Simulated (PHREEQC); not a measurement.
PHREEQC input (ion-association model, phreeqc.dat):

```
SOLUTION 1
  temp 25
  units mol/kgw
  pH 7 charge
  S(6) 0.0023
  N(5) 0.074
  K 0.074
  C(4) 0.00048
END
```

Output (species under 1e-08 mol/kgw left out):

```
Initial solution 1.

-----------------------------Solution composition------------------------------

	Elements           Molality       Moles

	C(4)              4.800e-04   4.800e-04
	K                 7.400e-02   7.400e-02
	N(5)              7.400e-02   7.400e-02
	S(6)              2.300e-03   2.300e-03

----------------------------Description of solution----------------------------

                                       pH  =   2.444      Charge balance
                                       pe  =   4.000
    Specific Conductance (µS/cm,  25°C)  = 10546
                        Density (g/cm³)  =   1.00181
                               Volume (L)  =   1.00591
                        Activity of water  =   0.997
                 Ionic strength (mol/kgw)  =   7.964e-02
                       Mass of water (kg)  =   1.000e+00
                 Total alkalinity (eq/kg)  =  -4.600e-03
                       Total CO2 (mol/kg)  =   4.800e-04
                       Temperature (°C)  =  25.00
                  Electrical balance (eq)  =  -1.778e-17
 Percent error, 100*(Cat-|An|)/(Cat+|An|)  =  -0.00
                               Iterations  =   9
                                  Total H  = 1.110170e+02
                                  Total O  = 5.573838e+01

----------------------------Distribution of species----------------------------

                                               Log       Log       Log    mole V
   Species          Molality    Activity  Molality  Activity     Gamma  cm³/mol

   H+              4.306e-03   3.594e-03    -2.366    -2.444    -0.078      0.00
   H2O             5.551e+01   9.974e-01     1.744    -0.001     0.000     18.07
C(4)          4.800e-04
   CO2             4.799e-04   4.888e-04    -3.319    -3.311     0.008     34.43
   HCO3-           7.524e-08   6.033e-08    -7.124    -7.219    -0.096     25.10
K             7.400e-02
   K+              7.366e-02   5.751e-02    -1.133    -1.240    -0.107      9.21
   KSO4-           3.374e-04   2.705e-04    -3.472    -3.568    -0.096     34.34
N(5)          7.400e-02
   NO3-            7.400e-02   5.710e-02    -1.131    -1.243    -0.113     29.73
S(6)          2.300e-03
   SO4-2           1.668e-03   6.694e-04    -2.778    -3.174    -0.397     15.46
   KSO4-           3.374e-04   2.705e-04    -3.472    -3.568    -0.096     34.34
   HSO4-           2.945e-04   2.339e-04    -3.531    -3.631    -0.100     40.51

------------------------------Saturation indices-------------------------------

  Phase               SI** log IAP   log K(298 K,   1 atm)

  CO2(g)           -1.84     -3.31   -1.47  CO2
  H2(g)           -12.94    -16.04   -3.10  H2
  H2O(g)           -1.50     -0.00    1.50  H2O
  O2(g)           -57.41    -60.30   -2.89  O2

**For a gas, SI = log10(fugacity). Fugacity = pressure * phi / 1 atm.
  For ideal gases, phi = 1.
```

This is a speciation only: nothing precipitates in the calculation. Rows of some solids may be left out of the saturation table. The pe isn't typed and stays at its default of 4, so the indices of metals, sulfur and redox gases mean little.
